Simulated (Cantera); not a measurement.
A closed system holds: 1 mol SiO2, 0.87 mol C, a varied amount of H2, held at 0.880 bar.

These are equilibrium values from Cantera (NASA tables, ideal gas, pure condensed phases), not measurements of a reactor. Candidate condensed phases: C, C6H6, C7H8, C8H18, H2O, Si, SiC, SiO2; 123 gas species. Mutual solubility and eutectic melting of coexisting phases are not modelled. The tables hold silica as quartz up to 1696 K and as liquid above; real silica turns to tridymite and cristobalite and melts near 1996 K. Equilibrium is a limit: real reactors are often held back by kinetics, nucleation or transport.

Stable condensed phases, one row left out:

```
T in K \ n(H2) in mol
         0.37 0.57 0.77 0.97  1.2  1.4  1.6  1.8    2
   2575     A    A    B    B    B    B    B    B    B
   2475     A    A    A    A    A    B    B    B    B
   2275     A    A    A    A    A    A    A    A    A
   2175     A    A    A    A    A    A    A    A    A
   2075     A    A    A    A    A    A    A    A    A
   1975     C    C    C    C    C    C    C    C    C
   1875     C    C    C    C    C    C    C    C    C
   1775     C    C    C    C    C    C    C    C    C
   1675     D    D    D    D    D    C    C    C    C
   1575     D    D    D    D    D    D    D    D    D
   1475     D    D    D    D    D    D    D    D    D
   1375     D    D    D    D    D    D    D    D    D
   1275     E    D    D    D    D    D    D    D    D
```

A: SiO2; B: gas only; C: SiC + SiO2; D: C + SiC + SiO2; E: C + SiO2.

Give the row for 2375 K.

0.37: SiO2; 0.57: SiO2; 0.77: SiO2; 0.97: SiO2; 1.2: SiO2; 1.4: SiO2; 1.6: SiO2; 1.8: SiO2; 2: SiO2.
